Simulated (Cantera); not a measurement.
# Dilute partial oxidation

A perfectly stirred reactor is fed with C₂H₄ : O₂ : N₂ = 0.0069 : 0.0084 : 1 (molar parts), equivalence ratio 2.5, at 0.572 atm; it is held at 1375 K, and followed from long to short residence time.

Model: GRI-Mech 3.0 (53 species, 325 reactions), integrated in Cantera. GRI-Mech 3.0 was tuned for natural gas; its chemistry of ethylene as a main component is partial and can be far from experiment.

```json
[
 {"τ (s)": "6.1", "x C₂H₄": "5.28e-5", "x O₂": "0.000108", "x CH₄": "0.000330", "x C₂H": "1.78e-9", "x CH₃": "5.91e-6", "x HCO": "1.64e-10"},
 {"τ (s)": "1.0", "x C₂H₄": "0.000108", "x O₂": "0.000232", "x CH₄": "0.000269", "x C₂H": "4.88e-9", "x CH₃": "1.18e-5", "x HCO": "9.67e-10"},
 {"τ (s)": "0.17", "x C₂H₄": "0.000221", "x O₂": "0.000476", "x CH₄": "0.000242", "x C₂H": "1.23e-8", "x CH₃": "2.27e-5", "x HCO": "6.62e-9"},
 {"τ (s)": "0.027", "x C₂H₄": "0.000483", "x O₂": "0.000997", "x CH₄": "0.000243", "x C₂H": "2.97e-8", "x CH₃": "4.19e-5", "x HCO": "5.16e-8"},
 {"τ (s)": "0.0045", "x C₂H₄": "0.00112", "x O₂": "0.00213", "x CH₄": "0.000257", "x C₂H": "6.51e-8", "x CH₃": "7.24e-5", "x HCO": "3.38e-7"},
 {"τ (s)": "0.00074", "x C₂H₄": "0.00273", "x O₂": "0.00448", "x CH₄": "0.000219", "x C₂H": "1.17e-7", "x CH₃": "0.000117", "x HCO": "1.52e-6"},
 {"τ (s)": "0.00012", "x C₂H₄": "0.00534", "x O₂": "0.00724", "x CH₄": "5.95e-5", "x C₂H": "7.03e-8", "x CH₃": "0.000118", "x HCO": "2.76e-6"}
]
```
x: mole fraction; the columns are a selection and need not sum to one.
